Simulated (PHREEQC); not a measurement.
A solution holds 0.02 mol NH4HF2, 4.7e-05 mol (NH4)2SiF6 and 0.067 mol H3PO4 per kg of water, at 25 °C. It is in equilibrium with CO2 at log p = -3.4 (atm). Otherwise closed; pH follows from the charge balance.

The numbers come from PHREEQC with the ion-association model, phreeqc.dat.

Each row changes one thing in this solution. This is a speciation only: nothing precipitates in the calculation.

| case | pH | ionic strength (mol/kgw) | H3PO4 (mol/kgw) | HF (mol/kgw) | H2PO4- (mol/kgw) | F- (mol/kgw) | SI of Quartz (SiO2) |
|---|---|---|---|---|---|---|---|
| as made | 1.98 | 0.0323 | 0.0380 | 0.0365 | 0.0290 | 0.00277 | -7.10 |
| 0.001 mol/kgw NaBr added | 1.98 | 0.0333 | 0.0380 | 0.0365 | 0.0290 | 0.00277 | -7.10 |
| temperature from 25 to 10 °C | 1.93 | 0.0338 | 0.0369 | 0.0361 | 0.0301 | 0.00315 | -8.05 |
| H3PO4 replaced by (NH4)2HPO4 at the same molality | 7.15 | 0.199 | 1.58e-7 | 2.91e-6 | 0.0211 | 0.0403 | -0.33 |
| H3PO4 from 0.067 to 0.134 mol/kgw | 1.72 | 0.0423 | 0.0937 | 0.0379 | 0.0403 | 0.00163 | -6.73 |
| diluted 5-fold with water | 2.32 | 0.00928 | 0.00524 | 0.00688 | 0.00816 | 0.00106 | -4.01 |
| temperature from 25 to 60 °C | 2.09 | 0.0295 | 0.0398 | 0.0375 | 0.0272 | 0.00189 | -4.87 |

Complexes and solids missing from the database can't appear. Away from 25 °C the constants follow the database's enthalpies or fits; those with neither stay at their 25 °C values. SiF6-2 is the database's only silicon fluoride.
